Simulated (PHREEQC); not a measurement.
HNO3 is added in steps, without added water, to 1 kg of water holding 0.11 mol/kgw NaOH and 0.0052 mol/kgw Na2SiO3, at 25 °C. Oxygen alone is held at its pressure in air (log pO2 = -0.68). CO2 from the air is kept out. The run lets Quartz precipitate or redissolve, and no other solid.

Base run: PHREEQC, ion-association model, wateq4f.dat. Each further column changes one thing. The table gives H3SiO4- (mol/kgw).

| HNO3 added (mol) | base | temperature from 25 to 5 °C | no solid may form |
|---|---|---|---|
| 0 | 0.00237 | 0.00211 | 0.00237 |
| 0.02438 | 0.00268 | 0.00242 | 0.00268 |
| 0.04063 | 0.00294 | 0.00268 | 0.00294 |
| 0.065 | 0.00343 | 0.00319 | 0.00343 |
| 0.08937 | 0.00411 | 0.00393 | 0.00411 |
| 0.1056 | 0.00470 | 0.00463 | 0.00470 |
| 0.13 | 2.61e-12 | 5.61e-13 | 1.35e-10 |

 Away from 25 °C the constants follow the database's enthalpies or fits; those with neither stay at their 25 °C values. In at least one series the solution becomes supersaturated in solids that the run did not let form, among them Quartz.
